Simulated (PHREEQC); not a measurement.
A solution holds 1.2 mmol/kgw Na2S, 150 mmol/kgw NaHCO3 and 0.006 mmol/kgw NaAsO2, at 20 °C. Closed to the air; pH follows from the charge balance.

The numbers come from PHREEQC with the ion-association model, wateq4f.dat.

Q: The ionic strength comes out as 0.146 mol/kgw. What activity coefficients do OH-, CO3-2, HCO3-, HS-, Na+ get?

A: OH- 0.73, CO3-2 0.35, HCO3- 0.77, HS- 0.73, Na+ 0.76.

No solid was allowed to form. Species that the database lacks are ignored. The polysulfide entries of wateq4f.dat were taken out for this run.
